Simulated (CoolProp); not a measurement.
The fluid at 293.15 K and 0.159 MPa (liquid) is heated at constant pressure to 489.8 K. The same conditions are run with several fluids, on thermodynamics alone (safety and materials aside).

Model: reference Helmholtz-energy equation of state of each fluid (ethanol: Schroeder 2014; methanol: de Reuck 1993; acetone: Lemmon 2006; ethylbenzene: Zhou 2012; hexamethyldisiloxane (MM): Thol 2016), in CoolProp.

Task: Rank ethanol, methanol, acetone, ethylbenzene, hexamethyldisiloxane (MM) by heat (kJ/kg), highest first.

Result: methanol (1500), ethanol (1260), acetone (847), ethylbenzene (703), hexamethyldisiloxane (MM) (569)

```tsv
fluid	final density (kg/m³)
ethanol	1.82
methanol	1.26
acetone	2.30
ethylbenzene	4.30
hexamethyldisiloxane (MM)	6.58
```
